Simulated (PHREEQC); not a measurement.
PHREEQC input (ion-association model, phreeqc.dat):

```
SOLUTION 1
  temp 25
  units mol/kgw
  pH 7 charge
  Cl 0.0116
  Mg 0.0125
  C(4) 4.4e-06
  Na 8.8e-06
  S(6) 0.0067
END
```

Output (species under 1e-10 mol/kgw left out):

```
Initial solution 1.

-----------------------------Solution composition------------------------------

	Elements           Molality       Moles

	C(4)              4.400e-06   4.400e-06
	Cl                1.160e-02   1.160e-02
	Mg                1.250e-02   1.250e-02
	Na                8.800e-06   8.800e-06
	S(6)              6.700e-03   6.700e-03

----------------------------Description of solution----------------------------

                                       pH  =   8.100      Charge balance
                                       pe  =   4.000
    Specific Conductance (µS/cm,  25°C)  = 2135
                        Density (g/cm³)  =   0.99832
                               Volume (L)  =   1.00304
                        Activity of water  =   1.000
                 Ionic strength (mol/kgw)  =   3.386e-02
                       Mass of water (kg)  =   1.000e+00
                 Total alkalinity (eq/kg)  =   8.800e-06
                       Total CO2 (mol/kg)  =   4.400e-06
                       Temperature (°C)  =  25.00
                  Electrical balance (eq)  =   3.650e-15
 Percent error, 100*(Cat-|An|)/(Cat+|An|)  =   0.00
                               Iterations  =   6
                                  Total H  = 1.110124e+02
                                  Total O  = 5.553303e+01

----------------------------Distribution of species----------------------------

                                               Log       Log       Log    mole V
   Species          Molality    Activity  Molality  Activity     Gamma  cm³/mol

   OH-             1.524e-06   1.275e-06    -5.817    -5.895    -0.077     -3.93
   H+              9.129e-09   7.937e-09    -8.040    -8.100    -0.061      0.00
   H2O             5.551e+01   9.995e-01     1.744    -0.000     0.000     18.07
C(4)          4.400e-06
   HCO3-           3.957e-06   3.362e-06    -5.403    -5.473    -0.071     24.90
   MgHCO3+         2.464e-07   2.070e-07    -6.608    -6.684    -0.076      5.59
   MgCO3           9.898e-08   9.976e-08    -7.004    -7.001     0.003    -17.09
   CO2             5.956e-08   6.002e-08    -7.225    -7.222     0.003     34.43
   CO3-2           3.812e-08   1.987e-08    -7.419    -7.702    -0.283     -4.68
Cl            1.160e-02
   Cl-             1.160e-02   9.729e-03    -1.936    -2.012    -0.076     18.22
Mg            1.250e-02
   Mg+2            9.912e-03   5.262e-03    -2.004    -2.279    -0.275    -21.40
   MgSO4           2.585e-03   2.605e-03    -2.588    -2.584     0.003      5.84
   MgOH+           2.810e-06   2.406e-06    -5.551    -5.619    -0.067     (0)
   MgHCO3+         2.464e-07   2.070e-07    -6.608    -6.684    -0.076      5.59
   MgCO3           9.898e-08   9.976e-08    -7.004    -7.001     0.003    -17.09
Na            8.800e-06
   Na+             8.708e-06   7.369e-06    -5.060    -5.133    -0.073     -1.26
   NaSO4-          9.181e-08   7.801e-08    -7.037    -7.108    -0.071     15.08
S(6)          6.700e-03
   SO4-2           4.115e-03   2.112e-03    -2.386    -2.675    -0.290     15.09
   MgSO4           2.585e-03   2.605e-03    -2.588    -2.584     0.003      5.84
   NaSO4-          9.181e-08   7.801e-08    -7.037    -7.108    -0.071     15.08
   HSO4-           1.933e-09   1.630e-09    -8.714    -8.788    -0.074     40.42

------------------------------Saturation indices-------------------------------

  Phase               SI** log IAP   log K(298 K,   1 atm)

  CO2(g)           -5.75     -7.22   -1.47  CO2
  H2(g)           -24.25    -27.35   -3.10  H2
  H2O(g)           -1.50     -0.00    1.50  H2O
  Halite           -8.71     -7.14    1.57  NaCl
  O2(g)           -34.79    -37.68   -2.89  O2

**For a gas, SI = log10(fugacity). Fugacity = pressure * phi / 1 atm.
  For ideal gases, phi = 1.
```

This is a speciation only: nothing precipitates in the calculation. Complexes and solids missing from the database can't appear. Rows of some solids may be left out of the saturation table. The pe isn't typed and stays at its default of 4, so the indices of metals, sulfur and redox gases mean little.
